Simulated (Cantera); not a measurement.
Predominance diagram of Sr at 1250 K against the partial pressures of O2 and Cl2 (log10, bar). Standard-state values (1 bar) from the NASA 1993 polynomials, evaluated with Cantera. Candidates: Sr(l), SrCl2(l), SrO(s). Only these pure phases compete in this equilibrium. Not in the tables: the peroxide, oxide halides.

Task: Which phase is stable at these pairs, and which metal-bearing vapour leads over it? (-2.6, -23.7); (-18.2, -8.6); (-20.6, 0); (1, -21.5); (-14.6, -28); (-23, -8.6); (-9.8, -2.2)

Result: 
```
log p(O2)  log p(Cl2)     phase  chief vapour  log p (bar)
---------  ----------  --------  ------------  -----------
-2.6            -23.7    SrO(s)           SrO        -15.6
-18.2            -8.6  SrCl2(l)         SrCl2         -5.4
-20.6               0  SrCl2(l)         SrCl2         -5.4
1               -21.5    SrO(s)           SrO        -15.6
-14.6             -28    SrO(s)            Sr        -13.7
-23              -8.6  SrCl2(l)         SrCl2         -5.4
-9.8             -2.2  SrCl2(l)         SrCl2         -5.4
```
